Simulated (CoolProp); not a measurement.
A single-stage vapour-compression cycle with the fluid: evaporating at 202.15 K (dew point), condensing at 270.15 K (bubble point), superheat 2 K, subcooling 0 K, compressor efficiency 0.6, no pressure losses. The same conditions are run with several fluids, on thermodynamics alone (safety and materials aside).

Model: reference Helmholtz-energy equation of state of each fluid (fluoroethane (R161): Wu 2012; hydrogen chloride: Thol 2018; R143a: Lemmon and Jacobsen 2000; CHF3 (R23): Penoncello 2003; propylene: Lemmon 2013), in CoolProp.

```tsv
fluid	cooling COP	pressure ratio	discharge temperature (K)	refrigerating effect (kJ/kg)	volumetric capacity (kJ/m³)
fluoroethane (R161)	(withheld)	24.4	(withheld)	326	150
hydrogen chloride	1.20	11.3	(withheld)	309	1470
R143a	1.29	20.0	343.9	(withheld)	215
CHF3 (R23)	1.14	12.5	379.3	(withheld)	1090
propylene	1.34	(withheld)	(withheld)	313	239
```

Problem. Complete the blanks.

Solution. 
- fluoroethane (R161), cooling COP: 1.35
- fluoroethane (R161), discharge temperature (K): 399.6
- hydrogen chloride, discharge temperature (K): 528.8
- R143a, refrigerating effect (kJ/kg): 151
- CHF3 (R23), refrigerating effect (kJ/kg): 135
- propylene, pressure ratio: 17.6
- propylene, discharge temperature (K): 366.2
